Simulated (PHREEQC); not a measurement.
Predominance of Mn at 25 °C: total Mn 7e-05 mol/kgw, F 0.00064, in an inert sodium salt; pH is set by adding NaOH or an inert acid, and the ionic strength runs from 0.10 to 0.25 mol/kgw over the map. No CO2 enters from the air. The second axis is pe, inside the stability field of water, with full redox equilibrium. Solids allowed: Pyrochroite, Pyrolusite, Manganite, Hausmannite, Bixbyite. Others were left out.  Each point names the form that holds most of the Mn.

Computed with PHREEQC (ion-association model, wateq4f.dat).

Q: At pe = -3, how does the predominant form change with pH (grid from 4 to 13, step 1)?

A: Mn+2 at pH 4 to 10; Hausmannite (solid) at pH 11 to 13.

Q: At pe = 6, how does the predominant form change with pH (grid from 1 to 13, step 1)?

A: Mn+2 at pH 1 to 7; Hausmannite (solid) at pH 8; Bixbyite (solid) at pH 9 to 10; Pyrolusite (solid) at pH 11 to 13.

Phases and species missing from the database can't appear, and slow reactions may keep a real system off this map.
